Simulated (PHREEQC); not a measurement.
Dissolve 0.046 mol NH4HF2, 0.0001 mol (NH4)2SiF6, 0.00015 mol H3PO4 and 4.9e-05 mol HCl per kg of water at 25 °C. It is in equilibrium with CO2 at log p = -3.4 (atm). Otherwise closed; pH follows from the charge balance.

Computed with PHREEQC (ion-association model, phreeqc.dat).

Each row changes one thing in this solution. This is a speciation only: nothing precipitates in the calculation.

```tsv
case	pH	ionic strength (mol/kgw)	SI of Quartz (SiO2)
as made	3.10	0.0472	-9.25
(NH4)2SiF6 from 0.0001 to 2e-05 mol/kgw	3.10	0.0470	(withheld)
(NH4)2SiF6 from 0.0001 to 0.0005 mol/kgw	3.10	0.0484	(withheld)
H3PO4 from 0.00015 to 0.000165 mol/kgw	3.10	0.0472	-9.26
HCl left out	3.10	0.0472	-9.25
HCl from 4.9e-05 to 9.8e-05 mol/kgw	3.10	0.0472	-9.26
```

Task: What belongs in the gaps?

Result: 
- (NH4)2SiF6 from 0.0001 to 2e-05 mol/kgw, SI of Quartz (SiO2): -9.95
- (NH4)2SiF6 from 0.0001 to 0.0005 mol/kgw, SI of Quartz (SiO2): -8.56

Species that the database lacks are ignored. SiF6-2 is the database's only silicon fluoride.
